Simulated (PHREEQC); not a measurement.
PHREEQC input (ion-association model, wateq4f.dat):

```
SOLUTION 1
  temp 25
  units mmol/kgw
  pH 7 charge
  Cl 72
  Zn 36
END
```

Output:

```
Initial solution 1.

-----------------------------Solution composition------------------------------

	Elements           Molality       Moles

	Cl                7.200e-02   7.200e-02
	Zn                3.600e-02   3.600e-02

----------------------------Description of solution----------------------------

                                       pH  =   5.234      Charge balance
                                       pe  =   4.000
                        Activity of water  =   0.998
                 Ionic strength (mol/kgw)  =   1.027e-01
                       Mass of water (kg)  =   1.000e+00
                 Total alkalinity (eq/kg)  =   3.450e-16
                       Temperature (°C)  =  25.00
                  Electrical balance (eq)  =   1.270e-14
 Percent error, 100*(Cat-|An|)/(Cat+|An|)  =   0.00
                               Iterations  =   7
                                  Total H  = 1.110124e+02
                                  Total O  = 5.550622e+01

----------------------------Distribution of species----------------------------

                                               Log       Log       Log    mole V
   Species          Molality    Activity  Molality  Activity     Gamma  cm³/mol

   H+              7.084e-06   5.839e-06    -5.150    -5.234    -0.084      0.00
   OH-             2.253e-09   1.711e-09    -8.647    -8.767    -0.119     (0)
   H2O             5.551e+01   9.982e-01     1.744    -0.001     0.000     18.07
Cl            7.200e-02
   Cl-             6.930e-02   5.283e-02    -1.159    -1.277    -0.118     (0)
   ZnCl+           2.461e-03   1.889e-03    -2.609    -2.724    -0.115     (0)
   ZnCl2           1.020e-04   1.045e-04    -3.991    -3.981     0.010     (0)
   ZnCl3-          8.070e-06   6.192e-06    -5.093    -5.208    -0.115     (0)
   ZnOHCl          3.879e-06   3.972e-06    -5.411    -5.401     0.010     (0)
   ZnCl4-2         4.396e-07   1.639e-07    -6.357    -6.785    -0.428     (0)
H(0)          4.715e-22
   H2              2.357e-22   2.414e-22   -21.628   -21.617     0.010     (0)
O(0)          0.000e+00
   O2              0.000e+00   0.000e+00   -49.157   -49.147     0.010     (0)
Zn            3.600e-02
   Zn+2            3.342e-02   1.328e-02    -1.476    -1.877    -0.401     (0)
   ZnCl+           2.461e-03   1.889e-03    -2.609    -2.724    -0.115     (0)
   ZnCl2           1.020e-04   1.045e-04    -3.991    -3.981     0.010     (0)
   ZnCl3-          8.070e-06   6.192e-06    -5.093    -5.208    -0.115     (0)
   ZnOHCl          3.879e-06   3.972e-06    -5.411    -5.401     0.010     (0)
   ZnOH+           3.193e-06   2.490e-06    -5.496    -5.604    -0.108     (0)
   ZnCl4-2         4.396e-07   1.639e-07    -6.357    -6.785    -0.428     (0)
   Zn(OH)2         4.773e-09   4.887e-09    -8.321    -8.311     0.010     (0)
   Zn(OH)3-        3.388e-15   2.642e-15   -14.470   -14.578    -0.108     (0)
   Zn(OH)4-2       1.937e-22   7.158e-23   -21.713   -22.145    -0.432     (0)

------------------------------Saturation indices-------------------------------

  Phase               SI** log IAP   log K(298 K,   1 atm)

  H2(g)           -18.47    -21.62   -3.15  H2
  H2O(g)           -1.51     -0.00    1.51  H2O
  O2(g)           -46.25    -49.15   -2.89  O2
  Zincite(c)       -2.55      8.59   11.14  ZnO
  Zn(OH)2-a        -3.86      8.59   12.45  Zn(OH)2
  Zn(OH)2-b        -3.16      8.59   11.75  Zn(OH)2
  Zn(OH)2-c        -3.61      8.59   12.20  Zn(OH)2
  Zn(OH)2-e        -2.91      8.59   11.50  Zn(OH)2
  Zn(OH)2-g        -3.12      8.59   11.71  Zn(OH)2
  Zn2(OH)3Cl       -4.53     10.67   15.20  Zn2(OH)3Cl
  Zn5(OH)8Cl2      -8.57     29.93   38.50  Zn5(OH)8Cl2
  ZnCl2           -11.46     -4.43    7.03  ZnCl2
  ZnMetal         -35.63     -9.88   25.76  Zn
  ZnO(a)           -2.72      8.59   11.31  ZnO

**For a gas, SI = log10(fugacity). Fugacity = pressure * phi / 1 atm.
  For ideal gases, phi = 1.
```

This is a speciation only: nothing precipitates in the calculation. Rows of some solids may be left out of the saturation table. The pe isn't typed and stays at its default of 4, so the indices of metals, sulfur and redox gases mean little.
